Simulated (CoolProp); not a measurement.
The fluid at 293.15 K and 1.36 MPa is throttled through a valve to 0.243 MPa with no heat exchange. The same conditions are run with several fluids, on thermodynamics alone (safety and materials aside).

Model: reference Helmholtz-energy equation of state of each fluid (ammonia: Gao 2020; R21: Platzer 1990; CF3OCH3 (HFE-143m): Akasaka 2012; neopentane: Lemmon 2006; R1234ze(Z): Akasaka 2019), in CoolProp. The equations of Platzer and Polt are older, rougher fits.

```tsv
fluid	temperature change (K)	final phase	final density (kg/m³)
ammonia	(withheld)	(withheld)	16.2
R21	+0.4	liquid	(withheld)
CF3OCH3 (HFE-143m)	-21.5	(withheld)	(withheld)
neopentane	+0.4	liquid	(withheld)
R1234ze(Z)	(withheld)	liquid	1240
```

Question: What belongs in the gaps?

Answer: 
- ammonia, temperature change (K): -34.3
- ammonia, final phase: two-phase, vapour fraction 0.122
- R21, final density (kg/m³): 1380
- CF3OCH3 (HFE-143m), final phase: two-phase, vapour fraction 0.155
- CF3OCH3 (HFE-143m), final density (kg/m³): 72.4
- neopentane, final density (kg/m³): 590
- R1234ze(Z), temperature change (K): +0.3
